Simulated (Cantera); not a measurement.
A perfectly stirred reactor is fed with C₂H₆ : O₂ : N₂ = 1 : 5.93 : 22.3 (molar parts), at 10.0 bar; it is adiabatic with a 500 K inlet, and is followed from long to short residence time, starting on the burning branch (τ in s: 0.043, 0.02, 0.0088, 0.004, 0.0018, 0.00081, 0.00037, 0.00017, 7.5e-05, 3.4e-05).

Model: GRI-Mech 3.0 (53 species, 325 reactions), integrated in Cantera.

Q: What does this change do: O2 5.93 to 8.5 parts?

A: 
| quantity | before | after |
|---|---|---|
| blow-out, bracketed by the residence times tried | burning at 0.170 ms, out at 75.0 µs | burning at 0.370 ms, out at 0.170 ms |
| x(C₂H₆) at τ = 43.0 ms | 7.95e-7 | 1.26e-6 |
| x(O₂) at τ = 43.0 ms | 0.0817 | 0.155 |
| x(CH₄) at τ = 43.0 ms | 2.56e-7 | 1.96e-7 |
| x(CO₂) at τ = 43.0 ms | 0.0671 | 0.0617 |
| x(H₂) at τ = 43.0 ms | 1.86e-5 | 7.05e-6 |
| x(C₂H₆) at τ = 0.810 ms | 1.64e-5 | 2.55e-5 |
| x(O₂) at τ = 0.810 ms | 0.0828 | 0.156 |
| x(CH₄) at τ = 0.810 ms | 1.87e-6 | 1.96e-6 |
| x(CO₂) at τ = 0.810 ms | 0.0645 | 0.0586 |
| x(H₂) at τ = 0.810 ms | 0.000192 | 9.04e-5 |

Q: What does this change do: N2 22.3 to 17 parts?

A: 
```csv
quantity,before,after
"blow-out, bracketed by the residence times tried","burning at 0.170 ms, out at 75.0 µs","burning at 34.0 µs, the shortest tried"
x(C₂H₆) at τ = 43.0 ms,7.95e-7,2.11e-7
x(O₂) at τ = 43.0 ms,0.0817,0.0989
x(CH₄) at τ = 43.0 ms,2.56e-7,1.28e-7
x(CO₂) at τ = 43.0 ms,0.0671,0.0816
x(H₂) at τ = 43.0 ms,1.86e-5,6.54e-5
x(C₂H₆) at τ = 0.810 ms,1.64e-5,7.29e-6
x(O₂) at τ = 0.810 ms,0.0828,0.0997
x(CH₄) at τ = 0.810 ms,1.87e-6,1.68e-6
x(CO₂) at τ = 0.810 ms,0.0645,0.0797
x(H₂) at τ = 0.810 ms,0.000192,0.000256
```

Q: What does this change do: pressure from 10.0 bar to 5.30 bar?

A: 
```csv
quantity,before,after
"blow-out, bracketed by the residence times tried","burning at 0.170 ms, out at 75.0 µs","burning at 0.170 ms, out at 75.0 µs"
x(C₂H₆) at τ = 43.0 ms,7.95e-7,1.05e-6
x(O₂) at τ = 43.0 ms,0.0817,0.0817
x(CH₄) at τ = 43.0 ms,2.56e-7,2.70e-7
x(CO₂) at τ = 43.0 ms,0.0671,0.0670
x(H₂) at τ = 43.0 ms,1.86e-5,3.42e-5
x(C₂H₆) at τ = 0.810 ms,1.64e-5,1.88e-5
x(O₂) at τ = 0.810 ms,0.0828,0.0829
x(CH₄) at τ = 0.810 ms,1.87e-6,2.00e-6
x(CO₂) at τ = 0.810 ms,0.0645,0.0637
x(H₂) at τ = 0.810 ms,0.000192,0.000364
```
